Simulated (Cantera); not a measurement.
Adiabatic ignition

An adiabatic, constant-volume homogeneous reactor starts with C3H8 : O2 : N2 = 1 : 8.93 : 33.6 (molar parts), equivalence ratio 0.56, at 1150 K and 1.10 bar.

Model: GRI-Mech 3.0 (53 species, 325 reactions), integrated in Cantera. GRI-Mech 3.0 was tuned for natural gas; its chemistry of propane as a main component is partial and can be far from experiment.

```
t (s)     T (K)  P (bar)  x C3H8    x O2      x CO    x C2H4   x CH2CO    x H2O2
--------  -----  -------  ------  ------  --------  --------  --------  --------
2.00e-6    1150     1.10  0.0230   0.205    <1e-12   1.93e-8    <1e-12  9.75e-12
7.06e-6    1150     1.10  0.0230   0.205    <1e-12   1.53e-7    <1e-12  2.77e-10
2.49e-5    1150     1.10  0.0230   0.205  5.75e-12   7.66e-7    <1e-12   5.20e-9
8.79e-5    1150     1.10  0.0230   0.205  2.01e-10   3.37e-6  1.43e-11   7.12e-8
0.000310   1150     1.10  0.0230   0.205   2.02e-8   2.17e-5   1.26e-9   6.82e-7
0.00110    1150     1.10  0.0228   0.205   1.26e-6  0.000157   8.62e-8   1.54e-6
0.00387    1151     1.10  0.0222   0.205   2.33e-5  0.000711   1.80e-6   2.20e-6
0.0136     1166     1.12  0.0177   0.201  0.000938   0.00507   9.12e-5   1.70e-5
0.0482     2507     2.47  <1e-12  0.0805   0.00531    <1e-12    <1e-12   2.67e-7
0.170      2507     2.47  <1e-12  0.0805   0.00531    <1e-12    <1e-12   2.66e-7
0.600      2507     2.47  <1e-12  0.0805   0.00531    <1e-12    <1e-12   2.66e-7
```
x: mole fraction; the columns are a selection and need not sum to one.

```yaml
time_of_steepest_temperature_rise: 15.3 ms
temperature at 0.600 s: 2507 K
equilibrium_temperature: 2507 K
x(C3H8) at 0.600 s: <1e-12 (gas-phase equilibrium <1e-12)
x(O2) at 0.600 s: 0.0805 (gas-phase equilibrium 0.0805)
x(CO) at 0.600 s: 0.00531 (gas-phase equilibrium 0.00531)
```
